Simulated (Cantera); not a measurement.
**Dilute partial oxidation**

An isothermal, constant-pressure homogeneous reactor starts with 0.555 % C₂H₆, 2.05 % O₂, 97.4 % N₂, at 1100 K and 9.87 atm.

Detailed kinetics in Cantera: GRI-Mech 3.0 (53 species, 325 reactions). The temperature is held fixed by assumption; the heat of reaction is taken as removed at once.

```
t (s)       x C₂H₆     x O₂    x C₂H₂       x O     x H₂O     x N₂O     x CH₃
--------  --------  -------  --------  --------  --------  --------  --------
3.00e-5    0.00555   0.0205    <1e-12  1.44e-12  2.37e-10    <1e-12   1.91e-8
8.42e-5    0.00555   0.0205    <1e-12  3.67e-12   1.80e-9    <1e-12   4.52e-8
0.000236   0.00555   0.0205    <1e-12  7.97e-12   1.31e-8    <1e-12   8.10e-8
0.000662   0.00555   0.0205    <1e-12  1.46e-11   9.84e-8  2.21e-12   8.57e-8
0.00186    0.00555   0.0205  5.17e-12  2.75e-11   8.66e-7  2.21e-11   5.88e-8
0.00521    0.00553   0.0204  2.20e-10  8.00e-11   1.21e-5  1.85e-10   3.19e-8
0.0146     0.00521   0.0203   7.46e-8  7.55e-10  0.000286   1.61e-9   1.47e-8
0.0410     3.93e-7  0.00534   6.25e-6   1.30e-7    0.0158   6.09e-8   1.98e-7
0.115     2.90e-10  0.00353   1.21e-9   9.33e-8    0.0165   1.98e-7   4.78e-9
0.323       <1e-12  0.00217    <1e-12   3.97e-8    0.0165   3.82e-7  3.46e-11
0.906       <1e-12  0.00132    <1e-12   8.55e-9    0.0166   4.76e-7    <1e-12
2.54        <1e-12  0.00107    <1e-12   1.07e-9    0.0166   3.78e-7    <1e-12
7.13        <1e-12  0.00102    <1e-12  8.39e-11    0.0166   1.36e-7    <1e-12
20.0        <1e-12  0.00102    <1e-12  2.28e-11    0.0166   6.91e-9    <1e-12
```
x: mole fraction; the columns are a selection and need not sum to one.

Equilibrium at this temperature and pressure: C₂H₆ <1e-12, O₂ 0.00102, C₂H₂ <1e-12, O 2.53e-11, H₂O 0.0166, N₂O 1.74e-9, CH₃ <1e-12 (gas phase only).
